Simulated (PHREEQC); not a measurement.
0.12 mol of Quartz (SiO2) reacts with 1 kg of water holding 0.33 mmol/kgw KCl at 40 °C by the database's rate law, with 3.5 m² per mol, salt factor 1. Oxygen is held at 0.21 atm. CO2 is held at log p = -3.4 (atm). Nothing may precipitate in this run.

The numbers come from PHREEQC with the ion-association model, phreeqc.dat.

**Question.** Predict SI of Quartz at time (s) = 317000, 3170000.

**Answer.** 
| time (s) | SI of Quartz |
|---|---|
| 317000 | -4.04 |
| 3170000 | -3.04 |

Away from 25 °C the constants follow the database's enthalpies or fits; those with neither stay at their 25 °C values.
